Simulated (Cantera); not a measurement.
An isothermal, constant-pressure homogeneous reactor starts with C2H4 : O2 : N2 = 0.0044 : 0.011 : 1 (molar parts), equivalence ratio 1.2, at 1473 K and 1280 Torr. Integrator tolerance rtol = 1e-08.

Model: GRI-Mech 3.0 (53 species, 325 reactions), integrated in Cantera. GRI-Mech 3.0 was tuned for natural gas; its chemistry of ethylene as a main component is partial and can be far from experiment.

What does this change do: 0.011 parts CH4 added?


| quantity | before | after |
|---|---|---|
| x(C2H4) at 80.0 s | <1e-12 (gas-phase equilibrium <1e-12) | 2.67e-5 (gas-phase equilibrium <1e-12) |
| x(O2) at 80.0 s | 2.74e-11 (gas-phase equilibrium 2.52e-11) | <1e-12 (gas-phase equilibrium <1e-12) |
| x(C2H2) at 80.0 s | <1e-12 (gas-phase equilibrium <1e-12) | 0.00204 (gas-phase equilibrium <1e-12) |
| x(H2) at 80.0 s | 0.00145 (gas-phase equilibrium 0.00145) | 0.0205 (gas-phase equilibrium 0.0277) |
| x(HCO) at 80.0 s | 3.38e-12 (gas-phase equilibrium 3.27e-12) | 5.53e-11 (gas-phase equilibrium 9.14e-11) |
| x(H2O) at 80.0 s | 0.00720 (gas-phase equilibrium 0.00720) | 0.00554 (gas-phase equilibrium 0.00165) |
| x(HCN) at 80.0 s | 1.50e-8 (gas-phase equilibrium 9.45e-11) | 2.43e-7 (gas-phase equilibrium 2.17e-7) |
